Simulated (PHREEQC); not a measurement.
PHREEQC input (ion-association model, phreeqc.dat):

```
SOLUTION 1
  temp 25
  units mg/L
  pH 3.91
  pe 12
  Na 2130
  K 30.3
  Ca 276
  Mg 37.9
  Cl 185 charge
  S(6) 5150 as SO4
  F 5.7
  N(5) 3.62 as NO3
END
```

Output (species under 1e-10 mol/kgw left out):

```
Initial solution 1.

-----------------------------Solution composition------------------------------

	Elements           Molality       Moles

	Ca                6.940e-03   6.940e-03
	Cl                3.171e-03   3.171e-03  Charge balance
	F                 3.024e-04   3.024e-04
	K                 7.810e-04   7.810e-04
	Mg                1.571e-03   1.571e-03
	N(5)              5.884e-05   5.884e-05
	Na                9.338e-02   9.338e-02
	S(6)              5.403e-02   5.403e-02

----------------------------Description of solution----------------------------

                                       pH  =   3.910
                                       pe  =  12.000
    Specific Conductance (µS/cm,  25°C)  = 8883
                        Density (g/cm³)  =   1.00409
                               Volume (L)  =   1.00370
                        Activity of water  =   0.997
                 Ionic strength (mol/kgw)  =   1.448e-01
                       Mass of water (kg)  =   1.000e+00
                 Total alkalinity (eq/kg)  =  -4.132e-04
                       Temperature (°C)  =  25.00
                  Electrical balance (eq)  =  -5.880e-13
 Percent error, 100*(Cat-|An|)/(Cat+|An|)  =  -0.00
                               Iterations  =   8
                                  Total H  = 1.110128e+02
                                  Total O  = 5.572252e+01

----------------------------Distribution of species----------------------------

                                               Log       Log       Log    mole V
   Species          Molality    Activity  Molality  Activity     Gamma  cm³/mol

   H+              1.518e-04   1.230e-04    -3.819    -3.910    -0.091      0.00
   OH-             1.120e-10   8.206e-11    -9.951   -10.086    -0.135     -3.62
   H2O             5.551e+01   9.974e-01     1.744    -0.001     0.000     18.07
Ca            6.940e-03
   Ca+2            3.723e-03   1.309e-03    -2.429    -2.883    -0.454    -17.32
   CaSO4           3.214e-03   3.323e-03    -2.493    -2.478     0.014      7.50
   CaHSO4+         3.530e-06   2.687e-06    -5.452    -5.571    -0.118     (0)
Cl            3.171e-03
   Cl-             3.171e-03   2.345e-03    -2.499    -2.630    -0.131     18.40
F             3.024e-04
   F-              2.573e-04   1.886e-04    -3.590    -3.725    -0.135     -0.99
   HF              3.365e-05   3.479e-05    -4.473    -4.459     0.014     12.50
   NaF             6.992e-06   7.229e-06    -5.155    -5.141     0.014      7.26
   MgF+            4.379e-06   3.289e-06    -5.359    -5.483    -0.124    -10.37
   HF2-            3.306e-08   2.517e-08    -7.481    -7.599    -0.118     22.39
K             7.810e-04
   K+              7.123e-04   5.246e-04    -3.147    -3.280    -0.133      9.29
   KSO4-           6.869e-05   5.260e-05    -4.163    -4.279    -0.116     34.43
Mg            1.571e-03
   MgSO4           8.544e-04   8.833e-04    -3.068    -3.054     0.014      5.84
   Mg+2            7.124e-04   2.640e-04    -3.147    -3.578    -0.431    -21.03
   MgF+            4.379e-06   3.289e-06    -5.359    -5.483    -0.124    -10.37
N(5)          5.884e-05
   NO3-            5.884e-05   4.251e-05    -4.230    -4.371    -0.141     29.83
Na            9.338e-02
   Na+             8.715e-02   6.662e-02    -1.060    -1.176    -0.117     -1.01
   NaSO4-          6.222e-03   4.765e-03    -2.206    -2.322    -0.116     16.92
   NaF             6.992e-06   7.229e-06    -5.155    -5.141     0.014      7.26
S(6)          5.403e-02
   SO4-2           4.345e-02   1.427e-02    -1.362    -1.846    -0.483     15.83
   NaSO4-          6.222e-03   4.765e-03    -2.206    -2.322    -0.116     16.92
   CaSO4           3.214e-03   3.323e-03    -2.493    -2.478     0.014      7.50
   MgSO4           8.544e-04   8.833e-04    -3.068    -3.054     0.014      5.84
   HSO4-           2.242e-04   1.707e-04    -3.649    -3.768    -0.118     40.59
   KSO4-           6.869e-05   5.260e-05    -4.163    -4.279    -0.116     34.43
   CaHSO4+         3.530e-06   2.687e-06    -5.452    -5.571    -0.118     (0)

------------------------------Saturation indices-------------------------------

  Phase               SI** log IAP   log K(298 K,   1 atm)

  Fluorite          0.27    -10.33  -10.60  CaF2
  Gypsum           -0.15     -4.73   -4.58  CaSO4:2H2O
  H2(g)           -31.87    -34.97   -3.10  H2
  H2O(g)           -1.50     -0.00    1.50  H2O
  Halite           -5.38     -3.81    1.57  NaCl
  O2(g)           -19.55    -22.44   -2.89  O2
  Sylvite          -6.81     -5.91    0.90  KCl

**For a gas, SI = log10(fugacity). Fugacity = pressure * phi / 1 atm.
  For ideal gases, phi = 1.
```

No solid was allowed to form. Saturation is exceeded, for instance for Fluorite; the values hold only as long as no solid forms. Rows of some solids may be left out of the saturation table.
